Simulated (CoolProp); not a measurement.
The fluid at 242.66 K and 1.38 MPa is throttled through a valve to 0.668 MPa with no heat exchange. The same conditions are run with several fluids, on thermodynamics alone (safety and materials aside).

Values from CoolProp's reference Helmholtz-energy equation of state of each fluid (CH3F (R41): Lemmon 2006; R22: Kamei 1995; R1234yf: Lemmon 2022; n-heptane: Span 2003; hexamethyldisiloxane (MM): Thol 2016).

```tsv
fluid	temperature change (K)	final phase	final density (kg/m³)
CH3F (R41)	-5.4	two-phase, vapour fraction 0.029	293
R22	+0.2	liquid	1380
R1234yf	+0.2	liquid	1270
n-heptane	+0.3	liquid	726
hexamethyldisiloxane (MM)	+0.3	liquid	817
```
